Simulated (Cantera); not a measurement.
Equilibrium for carbothermic reduction: SiO₂ + C + CO

Charge: 1 mol SiO₂, a varied amount of C, 2.7 mol CO, held at 0.133 bar.

These are equilibrium values from Cantera (NASA tables, ideal gas, pure condensed phases), not measurements of a reactor. Candidate condensed phases: C, Si, SiC, SiO₂; 20 gas species. Mutual solubility and eutectic melting of coexisting phases are not modelled. The tables hold silica as quartz up to 1696 K and as liquid above; real silica turns to tridymite and cristobalite and melts near 1996 K. Kinetics and transport are ignored.

Problem. Map the stable condensed phases over T = 1075, 1175, 1275, 1375, 1475, 1575, 1675, 1775, 1875, 1975, 2075 °C and n(C) in mol = 0.39, 0.87, 1.4, 1.8, 2.3, 2.8, 3.3, 3.8, 4.3, 4.8, 5.3.

Solution. 
```
T in °C \ n(C) in mol
         0.39 0.87  1.4  1.8  2.3  2.8  3.3  3.8  4.3  4.8  5.3
   2075     A    B    C    C    C    C    D    D    D    D    D
   1975     A    A    C    C    C    C    D    D    D    D    D
   1875     A    A    C    C    C    C    D    D    D    D    D
   1775     A    A    C    C    C    C    D    D    D    D    D
   1675     A    A    C    C    C    C    D    D    D    D    D
   1575     A    A    C    C    C    C    D    D    D    D    D
   1475     E    E    E    E    E    C    D    D    D    D    D
   1375     E    E    E    E    E    E    D    D    D    D    D
   1275     F    F    F    F    F    F    F    F    F    F    F
   1175     F    F    F    F    F    F    F    F    F    F    F
   1075     F    F    F    F    F    F    F    F    F    F    F
```
A: SiO₂; B: gas only; C: SiC; D: C + SiC; E: SiC + SiO₂; F: C + SiO₂.
